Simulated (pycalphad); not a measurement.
Computed with pycalphad from the COST 507 light-alloy database (1999), at 1 atm. No gas phase is included, though pure Mn would boil below 2350 K. The data set is of 1999 and partly superseded. Kinetics are ignored, which matters at the lower temperatures.

Question: How does the equilibrium phase assembly of Si-22.28Mn (at.%) change on cooling from 2350 K to 550 K?

Answer: 
| T (K) | phases above | phases below |
|---|---|---|
| 1547.5 | LIQUID | DIAMOND_A4 + LIQUID |
| 1417.1 | DIAMOND_A4 + LIQUID | DIAMOND_A4 + MN11SI19 |
Changes were sought between steps of 100 K, so a narrower field can be missed.

Database names, with the compositions (at.%) that they take in these runs: MN11SI19: Si 63 Mn 37. DIAMOND_A4 is diamond (Si).
